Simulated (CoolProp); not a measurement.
CF3OCH3 (HFE-143m) along the isobar 1.47 MPa: Z from the reference equation and from simpler models built on Tc = 377.9 K, pc = 3.645 MPa, ω = 0.289; each cubic takes its own stable root.

Computed with CoolProp (reference Helmholtz-energy equation of state, Akasaka 2012).

```json
[
 {"T (K)": "344.3", "phase": "gas", "reference": "0.7492", "Pitzer virial": "0.8052", "van der Waals": "0.8230", "Redlich-Kwong": "0.7878", "Soave-Redlich-Kwong": "0.7748", "Peng-Robinson": "0.7587"},
 {"T (K)": "353.7", "phase": "gas", "reference": "0.7793", "Pitzer virial": "0.8226", "van der Waals": "0.8366", "Redlich-Kwong": "0.8077", "Soave-Redlich-Kwong": "0.7995", "Peng-Robinson": "0.7838"},
 {"T (K)": "363.2", "phase": "gas", "reference": "0.8040", "Pitzer virial": "0.8383", "van der Waals": "0.8489", "Redlich-Kwong": "0.8251", "Soave-Redlich-Kwong": "0.8206", "Peng-Robinson": "0.8053"},
 {"T (K)": "372.7", "phase": "gas", "reference": "0.8247", "Pitzer virial": "0.8524", "van der Waals": "0.8597", "Redlich-Kwong": "0.8402", "Soave-Redlich-Kwong": "0.8387", "Peng-Robinson": "0.8239"},
 {"T (K)": "382.1", "phase": "gas", "reference": "0.8421", "Pitzer virial": "0.8648", "van der Waals": "0.8694", "Redlich-Kwong": "0.8533", "Soave-Redlich-Kwong": "0.8544", "Peng-Robinson": "0.8399"},
 {"T (K)": "391.6", "phase": "gas", "reference": "0.8573", "Pitzer virial": "0.8761", "van der Waals": "0.8782", "Redlich-Kwong": "0.8651", "Soave-Redlich-Kwong": "0.8682", "Peng-Robinson": "0.8541"},
 {"T (K)": "401.1", "phase": "gas", "reference": "0.8706", "Pitzer virial": "0.8863", "van der Waals": "0.8862", "Redlich-Kwong": "0.8755", "Soave-Redlich-Kwong": "0.8805", "Peng-Robinson": "0.8667"},
 {"T (K)": "410.5", "phase": "gas", "reference": "0.8822", "Pitzer virial": "0.8954", "van der Waals": "0.8934", "Redlich-Kwong": "0.8848", "Soave-Redlich-Kwong": "0.8913", "Peng-Robinson": "0.8779"},
 {"T (K)": "420", "phase": "gas", "reference": "0.8926", "Pitzer virial": "0.9038", "van der Waals": "0.9000", "Redlich-Kwong": "0.8933", "Soave-Redlich-Kwong": "0.9010", "Peng-Robinson": "0.8880"}
]
```
